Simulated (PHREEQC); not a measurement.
Part of a PHREEQC output (ion-association model, wateq4f.dat) (species under 1e-09 mol/kgw left out):

```
Initial solution 1.

-----------------------------Solution composition------------------------------

	Elements           Molality       Moles

	Cl                1.460e-01   1.460e-01
	N(5)              1.120e-02   1.120e-02
	Na                4.000e-02   4.000e-02
	Ni                7.860e-02   7.860e-02
	S(6)              2.000e-02   2.000e-02

----------------------------Description of solution----------------------------

                                       pH  =   5.838      Charge balance
                                       pe  =   4.000
                        Activity of water  =   0.995
                 Ionic strength (mol/kgw)  =   2.408e-01
                       Mass of water (kg)  =   1.000e+00
                 Total alkalinity (eq/kg)  =   6.490e-18
                       Temperature (°C)  =  25.00
                  Electrical balance (eq)  =   2.680e-14
 Percent error, 100*(Cat-|An|)/(Cat+|An|)  =   0.00
                               Iterations  =   6
                                  Total H  = 1.110124e+02
                                  Total O  = 5.561982e+01

----------------------------Distribution of species----------------------------

                                               Log       Log       Log    mole V
   Species          Molality    Activity  Molality  Activity     Gamma  cm³/mol

   H+              1.835e-06   1.451e-06    -5.736    -5.838    -0.102      0.00
   OH-             9.927e-09   6.868e-09    -8.003    -8.163    -0.160     (0)
   H2O             5.551e+01   9.953e-01     1.744    -0.002     0.000     18.07
Cl            1.460e-01
   Cl-             1.371e-01   9.563e-02    -0.863    -1.019    -0.156     (0)
   NiCl+           6.000e-03   4.437e-03    -2.222    -2.353    -0.131     (0)
   NiCl2           1.458e-03   1.541e-03    -2.836    -2.812     0.024     (0)
N(5)          1.120e-02
   NO3-            1.120e-02   7.595e-03    -1.951    -2.119    -0.169     (0)
Na            4.000e-02
   Na+             3.946e-02   2.897e-02    -1.404    -1.538    -0.134     (0)
   NaSO4-          5.434e-04   3.993e-04    -3.265    -3.399    -0.134     (0)
Ni            7.860e-02
   Ni+2            6.176e-02   1.847e-02    -1.209    -1.733    -0.524     (0)
   NiSO4           9.370e-03   9.905e-03    -2.028    -2.004     0.024     (0)
   NiCl+           6.000e-03   4.437e-03    -2.222    -2.353    -0.131     (0)
   NiCl2           1.458e-03   1.541e-03    -2.836    -2.812     0.024     (0)
   Ni(SO4)2-2      4.890e-06   1.463e-06    -5.311    -5.835    -0.524     (0)
   NiOH+           2.366e-06   1.749e-06    -5.626    -5.757    -0.131     (0)
S(6)          2.000e-02
   SO4-2           1.008e-02   2.750e-03    -1.997    -2.561    -0.564     (0)
   NiSO4           9.370e-03   9.905e-03    -2.028    -2.004     0.024     (0)
   NaSO4-          5.434e-04   3.993e-04    -3.265    -3.399    -0.134     (0)
   Ni(SO4)2-2      4.890e-06   1.463e-06    -5.311    -5.835    -0.524     (0)
   HSO4-           5.417e-07   3.879e-07    -6.266    -6.411    -0.145     (0)

------------------------------Saturation indices-------------------------------

  Phase               SI** log IAP   log K(298 K,   1 atm)

  Bunsenite        -2.51      9.94   12.45  NiO
  H2(g)           -19.68    -22.83   -3.15  H2
  H2O(g)           -1.51     -0.00    1.51  H2O
  Halite           -4.14     -2.56    1.58  NaCl
  Mirabilite       -4.54     -5.66   -1.11  Na2SO4:10H2O
  Morenosite       -1.95     -4.31   -2.36  NiSO4:7H2O
  Ni(OH)2          -0.86      9.94   10.80  Ni(OH)2
  Ni4(OH)6SO4      -6.48     25.52   32.00  Ni4(OH)6SO4
  O2(g)           -43.84    -46.73   -2.89  O2
  Retgersite       -2.27     -4.31   -2.04  NiSO4:6H2O
  Thenardite       -5.46     -5.64   -0.18  Na2SO4

**For a gas, SI = log10(fugacity). Fugacity = pressure * phi / 1 atm.
  For ideal gases, phi = 1.
```

**Question.** What share of the Na does its main species hold, and what mean charge does dissolved Na carry?

**Answer.** Na+ holds 99 % of the Na; over all its species the charge per Na is 0.97.

Precipitation was switched off in this run. Species that the database lacks are ignored. Rows of some solids may be left out of the saturation table. The pe isn't typed and stays at its default of 4, so the indices of metals, sulfur and redox gases mean little.
